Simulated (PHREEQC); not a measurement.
Part of a PHREEQC output (ion-association model, wateq4f.dat) (species under 1e-09 mol/kgw left out):

```
Initial solution 1.

-----------------------------Solution composition------------------------------

	Elements           Molality       Moles

	As(3)             3.800e-04   3.800e-04
	C(4)              1.700e-03   1.700e-03
	Na                9.608e-02   9.608e-02
	S(-2)             4.700e-02   4.700e-02

----------------------------Description of solution----------------------------

                                       pH  =  12.337      Charge balance
                                       pe  =   4.000
                        Activity of water  =   0.997
                 Ionic strength (mol/kgw)  =   1.130e-01
                       Mass of water (kg)  =   1.000e+00
                 Total alkalinity (eq/kg)  =   9.608e-02
                       Total CO2 (mol/kg)  =   1.700e-03
                       Temperature (°C)  =  25.00
                  Electrical balance (eq)  =  -1.665e-16
 Percent error, 100*(Cat-|An|)/(Cat+|An|)  =  -0.00
                               Iterations  =  14
                                  Total H  = 1.110724e+02
                                  Total O  = 5.554119e+01

----------------------------Distribution of species----------------------------

                                               Log       Log       Log    mole V
   Species          Molality    Activity  Molality  Activity     Gamma  cm³/mol

   OH-             2.885e-02   2.170e-02    -1.540    -1.664    -0.124     (0)
   H2O             5.551e+01   9.971e-01     1.744    -0.001     0.000     18.07
As(3)         3.800e-04
   H2AsO3-         3.219e-04   2.493e-04    -3.492    -3.603    -0.111     (0)
   AsS(OH)(HS)-    5.490e-05   4.257e-05    -4.260    -4.371    -0.110     (0)
   HAsO3-2         3.007e-06   1.081e-06    -5.522    -5.966    -0.444     (0)
   H3AsO3          1.578e-07   1.620e-07    -6.802    -6.790     0.011     (0)
   AsO3-3          4.682e-09   4.691e-10    -8.330    -9.329    -0.999     (0)
C(4)          1.700e-03
   CO3-2           1.024e-03   3.806e-04    -2.990    -3.419    -0.430     (0)
   NaCO3-          6.715e-04   5.244e-04    -3.173    -3.280    -0.107     (0)
   HCO3-           4.781e-06   3.733e-06    -5.320    -5.428    -0.107     (0)
   NaHCO3          1.513e-07   1.553e-07    -6.820    -6.809     0.011     (0)
Na            9.608e-02
   Na+             9.541e-02   7.398e-02    -1.020    -1.131    -0.110     (0)
   NaCO3-          6.715e-04   5.244e-04    -3.173    -3.280    -0.107     (0)
   NaHCO3          1.513e-07   1.553e-07    -6.820    -6.809     0.011     (0)
S(-2)         4.700e-02
   HS-             3.032e-02   2.281e-02    -1.518    -1.642    -0.124     (0)
   S-2             1.657e-02   5.989e-03    -1.781    -2.223    -0.442     (0)
   AsS(OH)(HS)-    5.490e-05   4.257e-05    -4.260    -4.371    -0.110     (0)
   H2S             8.939e-08   9.174e-08    -7.049    -7.037     0.011     (0)

------------------------------Saturation indices-------------------------------

  Phase               SI** log IAP   log K(298 K,   1 atm)

  Arsenolite      -12.20    -13.58   -1.38  As2O3
  As2S3(am)       -10.61    -55.51  -44.90  As2S3
  As_native       -43.27    -55.80  -12.53  As
  Claudetite      -12.24    -13.58   -1.34  As2O3
  CO2(g)           -9.94    -11.41   -1.47  CO2
  H2(g)           -32.67    -35.82   -3.15  H2
  H2O(g)           -1.51     -0.00    1.51  H2O
  H2S(g)           -6.04     -7.04   -1.00  H2S
  Nahcolite        -6.01     -6.56   -0.55  NaHCO3
  Natron           -4.38     -5.69   -1.31  Na2CO3:10H2O
  O2(g)           -17.84    -20.73   -2.89  O2
  Orpiment         -9.21    -55.51  -46.30  As2S3
  Realgar         -17.16    -37.10  -19.94  AsS
  Sulfur           20.80      5.78  -15.03  S
  Thermonatrite    -5.81     -5.68    0.12  Na2CO3:H2O
  Trona           -11.45    -12.24   -0.80  NaHCO3:Na2CO3:2H2O

**For a gas, SI = log10(fugacity). Fugacity = pressure * phi / 1 atm.
  For ideal gases, phi = 1.
```

Problem. What share of the As does its main species hold, and what mean charge does dissolved As carry?

Solution. H2AsO3- holds 85 % of the As; over all its species the charge per As is -1.01.

This is a speciation only: nothing precipitates in the calculation. With this much S-2 the pH rests on the database's HS-/S-2 constant; if that pK is higher, the solution is more alkaline. The database's pK near 12.9 for HS-/S-2 is now thought far too low, so its S-2 is overstated. The polysulfide entries of wateq4f.dat were taken out for this run. Rows of some solids may be left out of the saturation table. The pe isn't typed and stays at its default of 4, so the indices of metals, sulfur and redox gases mean little.
